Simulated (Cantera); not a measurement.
Input (Python, Cantera) and output of one run.

```python
import numpy as np
import cantera as ct

gas_names = """
    C CH CH2 CH3 CH2OH CH3O CH4 CH3OH CN CO CO2 COOH C2 C2H CHCO,ketyl C2H2,acetylene C2H2,vinylidene
    CH2CO,ketene C2H3,vinyl CH3CN CH3CO,acetyl C2H4 C2H4O,ethylen CH3CHO,ethanal CH3COOH (HCOOH)2 C2H5
    C2H6 CH3OCH3 C2H5OH CCN CNC C2N2 C2O C3 C3H3,propargyl C3H4,allene C3H4,propyne C3H4,cyclo-
    C3H5,allyl C3H6,propylene C3H6,cyclo- C3H6O C3H7,n-propyl C3H7,i-propyl C3H8 C3H8O,1propanol
    C3H8O,2propanol C3O2 C4 C4H2 C4H4,1,3-cyclo- C4H6,butadiene C4H6,2-butyne C4H6,cyclo- C4H8,1-butene
    C4H8,cis2-buten C4H8,tr2-butene C4H8,isobutene C4H8,cyclo- (CH3COOH)2 C4H9,n-butyl C4H9,i-butyl
    C4H9,s-butyl C4H9,t-butyl C4H10,isobutane C4H10,n-butane C4N2 C5 C5H6,1,3cyclo- C5H8,cyclo-
    C5H10,1-pentene C5H10,cyclo- C5H11,pentyl C5H11,t-pentyl C5H12,n-pentane C5H12,i-pentane
    CH3C(CH3)2CH3 C6H2 C6H5,phenyl C6H5O,phenoxy C6H6 C6H5OH,phenol C6H10,cyclo- C6H12,1-hexene
    C6H12,cyclo- C6H13,n-hexyl C7H7,benzyl C7H8 C7H8O,cresol C7H14,1-heptene C7H15,n-heptyl
    C7H16,n-heptane C8H8,styrene C8H10,ethylbenz C8H16,1-octene C8H17,n-octyl C8H18,isooctane
    C8H18,n-octane C9H19,n-nonyl C10H8,naphthale C10H21,n-decyl C12H9,o-bipheny C12H10,bipheny H HCN HCO
    HCCN HNC HNCO HNO HNO2 HNO3 HO2 H2 HCHO,formaldehy HCOOH H2O H2O2 N NCO NH NH2 NH3 NH2OH NO NO2 NO3
    N2 N2H2 N2H4 N2O O OH O2 O3 Si SiC SiC2 SiC4H12 SiH SiH2 SiH3 SiH4 SiN SiO SiO2 Si2 Si2C Si2N Si3
""".split()
cond_names = """
    C(gr) C6H6(L) C7H8(L) C8H18(L),n-octa H2O(s) H2O(L) Si(cr) Si(L) SiC(b) SiO2(Lqz) SiO2(hqz) SiO2(L)
    Si2N2O(s) Si3N4(a)
""".split()


def load(file, names, dense=False):
    # The tables refer to 1 bar. Condensed volumes are neglected.
    table = {s.name: s for s in ct.Species.list_from_file(file)}
    out = []
    for n in names:
        d = dict(table[n].input_data)
        d["thermo"] = dict(d["thermo"], **{"reference-pressure": 1e5})
        if dense:
            d["equation-of-state"] = {"model": "constant-volume", "density": "1e6 g/cm^3"}
        out.append(ct.Species.from_dict(d))
    return out


gas = ct.Solution(thermo="ideal-gas", species=load("nasa_gas.yaml", gas_names))
cond = {s.name: ct.Solution(thermo="fixed-stoichiometry", species=[s], name=s.name)
        for s in load("nasa_condensed.yaml", cond_names, dense=True)}
atoms = {
    'TEOS': {'Si': 1, 'C': 8, 'H': 20, 'O': 4},
    'O2': {'O': 2},
    'N2': {'N': 2},
}
top_T = {'C(gr)': 4500, 'SiC(b)': 3050, 'Si2N2O(s)': 2100, 'Si3N4(a)': 2400}  # K; cautious upper limits of use, not melting points


def equilibrate(T, P, feed):
    n = {}
    for name, mol in feed.items():
        for a, k in atoms[name].items():
            n[a] = n.get(a, 0.0) + k * mol
    gas.TPX = T, P, n
    mass = sum(n.values()) * gas.mean_molecular_weight
    gas.equilibrate("TP")
    valid = [c for c in cond.values() if c.min_temp <= T <= top_T.get(c.name, c.max_temp)]
    mix = ct.Mixture([(gas, mass / gas.mean_molecular_weight)] + [(c, 0.0) for c in valid])
    mix.T, mix.P = T, P
    mix.equilibrate("TP", solver="vcs", rtol=1e-11, max_steps=5000)
    return mix


results = []
P = 133.322  # Pa
for T in [1175, 1250, 1325, 1400, 1475, 1550, 1625, 1700, 1775, 1850]:
    for m in [0.64, 0.74, 0.86, 1, 1.2, 1.4, 1.6, 1.8, 2.1, 2.5, 2.9, 3.4, 3.9]:
        feed = {'TEOS': 1, 'O2': m, 'N2': 70}  # mol
        mix = equilibrate(T, P, feed)
        results.append((T, P, feed, dict(zip(mix.species_names, mix.species_moles))))

for T, P, feed, n in results:
    print(f"{T:7g} {feed['O2']:10.4g}  " + (" + ".join(c for c in cond_names if n.get(c, 0) > 1e-12) or "gas only"))
```

Result:

```
   1175       0.64  C(gr) + Si2N2O(s)
   1175       0.74  C(gr) + Si2N2O(s)
   1175       0.86  C(gr) + Si2N2O(s)
   1175          1  C(gr) + Si2N2O(s)
   1175        1.2  C(gr) + Si2N2O(s)
   1175        1.4  C(gr) + Si2N2O(s)
   1175        1.6  C(gr) + Si2N2O(s)
   1175        1.8  C(gr) + Si2N2O(s)
   1175        2.1  C(gr) + Si2N2O(s)
   1175        2.5  SiO2(hqz) + Si2N2O(s)
   1175        2.9  SiO2(hqz) + Si2N2O(s)
   1175        3.4  SiO2(hqz)
   1175        3.9  SiO2(hqz)
   1250       0.64  C(gr) + Si2N2O(s)
   1250       0.74  C(gr) + Si2N2O(s)
   1250       0.86  C(gr) + Si2N2O(s)
   1250          1  C(gr) + Si2N2O(s)
   1250        1.2  C(gr) + Si2N2O(s)
   1250        1.4  C(gr) + Si2N2O(s)
   1250        1.6  C(gr) + Si2N2O(s)
   1250        1.8  C(gr) + Si2N2O(s)
   1250        2.1  C(gr) + Si2N2O(s)
   1250        2.5  SiO2(hqz) + Si2N2O(s)
   1250        2.9  SiO2(hqz) + Si2N2O(s)
   1250        3.4  SiO2(hqz)
   1250        3.9  SiO2(hqz)
   1325       0.64  C(gr) + Si2N2O(s)
   1325       0.74  C(gr) + Si2N2O(s)
   1325       0.86  C(gr) + Si2N2O(s)
   1325          1  C(gr) + Si2N2O(s)
   1325        1.2  C(gr) + Si2N2O(s)
   1325        1.4  C(gr) + Si2N2O(s)
   1325        1.6  C(gr) + Si2N2O(s)
   1325        1.8  C(gr) + Si2N2O(s)
   1325        2.1  C(gr) + Si2N2O(s)
   1325        2.5  SiO2(hqz) + Si2N2O(s)
   1325        2.9  SiO2(hqz) + Si2N2O(s)
   1325        3.4  SiO2(hqz)
   1325        3.9  SiO2(hqz)
   1400       0.64  C(gr) + Si2N2O(s)
   1400       0.74  C(gr) + Si2N2O(s)
   1400       0.86  C(gr) + Si2N2O(s)
   1400          1  C(gr) + Si2N2O(s)
   1400        1.2  C(gr) + Si2N2O(s)
   1400        1.4  C(gr) + Si2N2O(s)
   1400        1.6  C(gr) + Si2N2O(s)
   1400        1.8  C(gr) + Si2N2O(s)
   1400        2.1  C(gr) + Si2N2O(s)
   1400        2.5  SiO2(hqz) + Si2N2O(s)
   1400        2.9  SiO2(hqz) + Si2N2O(s)
   1400        3.4  SiO2(hqz)
   1400        3.9  SiO2(hqz)
   1475       0.64  C(gr) + SiC(b)
   1475       0.74  C(gr) + SiC(b)
   1475       0.86  C(gr) + SiC(b)
   1475          1  C(gr) + SiC(b)
   1475        1.2  C(gr) + SiC(b)
   1475        1.4  C(gr) + SiC(b)
   1475        1.6  SiC(b) + Si2N2O(s)
   1475        1.8  SiC(b) + Si2N2O(s)
   1475        2.1  SiC(b) + Si2N2O(s)
   1475        2.5  SiO2(hqz) + Si2N2O(s)
   1475        2.9  SiO2(hqz)
   1475        3.4  SiO2(hqz)
   1475        3.9  SiO2(hqz)
   1550       0.64  C(gr) + SiC(b)
   1550       0.74  C(gr) + SiC(b)
   1550       0.86  C(gr) + SiC(b)
   1550          1  C(gr) + SiC(b)
   1550        1.2  C(gr) + SiC(b)
   1550        1.4  C(gr) + SiC(b)
   1550        1.6  SiC(b)
   1550        1.8  SiC(b)
   1550        2.1  SiC(b) + Si2N2O(s)
   1550        2.5  gas only
   1550        2.9  SiO2(hqz)
   1550        3.4  SiO2(hqz)
   1550        3.9  SiO2(hqz)
   1625       0.64  C(gr) + SiC(b)
   1625       0.74  C(gr) + SiC(b)
   1625       0.86  C(gr) + SiC(b)
   1625          1  C(gr) + SiC(b)
   1625        1.2  C(gr) + SiC(b)
   1625        1.4  C(gr) + SiC(b)
   1625        1.6  SiC(b)
   1625        1.8  SiC(b)
   1625        2.1  SiC(b)
   1625        2.5  gas only
   1625        2.9  SiO2(hqz)
   1625        3.4  SiO2(hqz)
   1625        3.9  SiO2(hqz)
   1700       0.64  C(gr) + SiC(b)
   1700       0.74  C(gr) + SiC(b)
   1700       0.86  C(gr) + SiC(b)
   1700          1  C(gr) + SiC(b)
   1700        1.2  C(gr) + SiC(b)
   1700        1.4  C(gr) + SiC(b)
   1700        1.6  SiC(b)
   1700        1.8  SiC(b)
   1700        2.1  SiC(b)
   1700        2.5  gas only
   1700        2.9  SiO2(L)
   1700        3.4  SiO2(L)
   1700        3.9  SiO2(L)
   1775       0.64  C(gr) + SiC(b)
   1775       0.74  C(gr) + SiC(b)
   1775       0.86  C(gr) + SiC(b)
   1775          1  C(gr) + SiC(b)
   1775        1.2  C(gr) + SiC(b)
   1775        1.4  C(gr) + SiC(b)
   1775        1.6  SiC(b)
   1775        1.8  SiC(b)
   1775        2.1  SiC(b)
   1775        2.5  gas only
   1775        2.9  gas only
   1775        3.4  SiO2(L)
   1775        3.9  SiO2(L)
   1850       0.64  C(gr) + SiC(b)
   1850       0.74  C(gr) + SiC(b)
   1850       0.86  C(gr) + SiC(b)
   1850          1  C(gr) + SiC(b)
   1850        1.2  C(gr) + SiC(b)
   1850        1.4  C(gr) + SiC(b)
   1850        1.6  SiC(b)
   1850        1.8  SiC(b)
   1850        2.1  SiC(b)
   1850        2.5  gas only
   1850        2.9  gas only
   1850        3.4  gas only
   1850        3.9  gas only
```

Method: chemical equilibrium by Gibbs-energy minimisation in Cantera with the NASA 1993 tables (ideal gas, pure condensed phases). The feed counts by its element totals alone. N2 is the only nitrogen source here; it is nearly inert below about 1500 K, so the nitride shown seldom forms there in practice. Mutual solubility and eutectic melting of coexisting phases are not modelled. The tables hold silica as quartz up to 1696 K and as liquid above; real silica turns to tridymite and cristobalite and melts near 1996 K.
